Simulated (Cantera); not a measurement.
Input (Python, Cantera):

```python
import numpy as np
import cantera as ct

gas = ct.Solution("gri30.yaml")
gas.TPX = 1475, 1200000, {'C2H4': 1, 'O2': 7.14, 'N2': 61.4, 'H2O': 3.6, 'H2': 0.11}
reactor = ct.IdealGasReactor(gas, energy="on", clone=False)
net = ct.ReactorNet([reactor])
net.rtol, net.atol = 1e-08, 1e-16
show = ['C2H4', 'O2', 'H2O', 'OH', 'H2O2', 'CH2CO']
times = np.geomspace(5e-06, 0.4, 10)

steps = ct.SolutionArray(gas, extra=["t"])
rows = []
print(f"{'t/s':>10s}{'T/K':>9s}{'P/Pa':>11s}" + "".join(f"{s:>11s}" for s in show))
for t in times:
    while net.time < t:
        t_next = net.step()
        steps.append(gas.state, t=t_next)
    rows.append([np.interp(t, steps.t, y) for y in (steps.T, steps.P, *steps(*show).X.T)])
    print(f"{t:10.3e}{rows[-1][0]:9.1f}{rows[-1][1]:11.4g}" + "".join(f"{x:11.3e}" for x in rows[-1][2:]))
rate = np.gradient(steps.T, steps.t)
print("integrator steps:", len(steps.t))
if steps.T.max() > steps.T[0] + 200:
    print(f"time of steepest temperature rise: {steps.t[rate.argmax()]:.4e} s")
gas.TPX = 1475, 1200000, {'C2H4': 1, 'O2': 7.14, 'N2': 61.4, 'H2O': 3.6, 'H2': 0.11}
gas.equilibrate("UV")
print(f"equilibrium (UV): T = {gas.T:.1f} K  " + "  ".join(f"{s} {gas[s].X[0]:.3e}" for s in show))
```

Result:

```
       t/s      T/K       P/Pa       C2H4         O2        H2O         OH       H2O2      CH2CO
 5.000e-06   1475.1    1.2e+06  1.363e-02  9.745e-02  4.915e-02  1.285e-06  7.081e-08  6.707e-06
 1.753e-05   1957.6  1.605e+06  5.922e-13  6.097e-02  7.498e-02  2.889e-03  9.679e-07  1.112e-07
 6.145e-05   2099.1  1.707e+06  2.819e-24  5.564e-02  7.728e-02  1.201e-03  2.244e-07  7.378e-16
 2.154e-04   2103.1   1.71e+06  2.373e-25  5.555e-02  7.742e-02  1.029e-03  1.940e-07  9.063e-17
 7.553e-04   2103.1   1.71e+06  1.497e-26  5.554e-02  7.742e-02  1.029e-03  1.940e-07  1.183e-17
 2.648e-03   2102.9   1.71e+06  1.013e-29  5.552e-02  7.742e-02  1.028e-03  1.939e-07  9.528e-21
 9.283e-03   2102.5   1.71e+06  1.542e-31  5.544e-02  7.742e-02  1.025e-03  1.934e-07  8.494e-25
 3.255e-02   2100.8  1.708e+06  6.930e-30  5.516e-02  7.742e-02  1.017e-03  1.919e-07  7.481e-25
 1.141e-01   2096.4  1.705e+06 -7.893e-33  5.441e-02  7.744e-02  9.941e-04  1.879e-07  6.401e-25
 4.000e-01   2089.9    1.7e+06 -2.067e-31  5.332e-02  7.745e-02  9.619e-04  1.822e-07  5.118e-25
integrator steps: 1380
time of steepest temperature rise: 1.2299e-05 s
equilibrium (UV): T = 2088.3 K  C2H4 7.659e-34  O2 5.305e-02  H2O 7.746e-02  OH 9.541e-04  H2O2 1.808e-07  CH2CO 6.958e-25
```

Cantera simulation using GRI-Mech 3.0 (53 species, 325 reactions); the numbers are that mechanism's predictions, not measurements. GRI-Mech 3.0 was tuned for natural gas; its chemistry of ethylene as a main component is partial and can be far from experiment. The pressure lies above the range GRI-Mech 3.0 was tuned for (to about 10 atm).
